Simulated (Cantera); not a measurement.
A perfectly stirred reactor is fed with 5.81 % C2H4, 19.8 % O2, 74.4 % N2, equivalence ratio 0.88, at 2930 Torr; it is adiabatic with a 573 K inlet, and is followed from long to short residence time, starting on the burning branch (τ in s: 0.31, 0.16, 0.08, 0.04, 0.02, 0.01, 0.0052, 0.0026, 0.0013, 0.00066, 0.00033, 0.00017, 8.5e-05).

Model: GRI-Mech 3.0 (53 species, 325 reactions), integrated in Cantera. GRI-Mech 3.0 was tuned for natural gas; its chemistry of ethylene as a main component is partial and can be far from experiment.

x: mole fraction; the columns are a selection and need not sum to one.

```
τ (s)    T (K)    x C2H4    x O2    x N2O    x C2H6    x HCN
-------  -----  --------  ------  -------  --------  -------
0.31      2444   7.79e-8  0.0243  7.33e-7    <1e-12  2.69e-8
0.16      2444   1.50e-7  0.0244  7.41e-7    <1e-12  5.01e-8
0.080     2444   2.98e-7  0.0246  7.55e-7    <1e-12  9.28e-8
0.040     2444   5.86e-7  0.0250  7.75e-7    <1e-12  1.63e-7
0.020     2443   1.14e-6  0.0256  7.96e-7    <1e-12  2.63e-7
0.010     2440       ___  0.0263  8.13e-7    <1e-12      ___
0.0052    2433   3.99e-6  0.0272  8.20e-7  1.63e-12  5.04e-7
0.0026    2417   7.29e-6  0.0283  8.21e-7  3.96e-12  6.08e-7
0.0013    2392   1.28e-5  0.0298  8.13e-7  1.01e-11  6.70e-7
0.00066   2354   2.14e-5  0.0316  7.90e-7  2.60e-11  6.98e-7
0.00033   2304       ___  0.0339  7.49e-7  6.97e-11  7.30e-7
0.00017   2246   5.82e-5  0.0365  6.97e-7  1.86e-10  8.03e-7
8.5e-5    2177  0.000101  0.0395  6.39e-7  5.68e-10  9.59e-7
```

Question: What belongs in the gaps?

Answer: 
- 0.010, x C2H4: 2.20e-6
- 0.010, x HCN: 3.86e-7
- 0.00033, x C2H4: 3.56e-5
